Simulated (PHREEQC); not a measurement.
Solution (20 °C): 0.68 mol KCl, 0.62 mol H3BO3 and 0.00012 mol H4SiO4 per kg of water. Closed to the air; pH follows from the charge balance.

Equilibrium calculation in PHREEQC: Pitzer model, pitzer.dat.

| quantity | before | after |
|---|---|---|
| pH | 3.91 | 4.38 |
| ionic strength (mol/kgw) | 0.680 | 0.680 |
| B3O3(OH)4- (mol/kgw) | 0.000136 | 4.21e-5 |
| B(OH)4- (mol/kgw) | 5.34e-6 | 7.61e-6 |
| H3SiO4- (mol/kgw) | 2.60e-10 | 7.36e-10 |
| SI of Boric_acid,s (B(OH)3) | -0.21 | -0.51 |
| SI of SiO2(a) (SiO2) | -1.17 | -1.18 |

Problem. What was changed between the two runs?
(A) diluted 10-fold with water
(B) H3BO3 from 0.62 to 0.31 mol/kgw
(C) KCl left out
(D) KCl from 0.68 to 0.748 mol/kgw
(E) KCl from 0.68 to 3.4 mol/kgw

Solution. B, H3BO3 from 0.62 to 0.31 mol/kgw

This is a speciation only: nothing precipitates in the calculation.
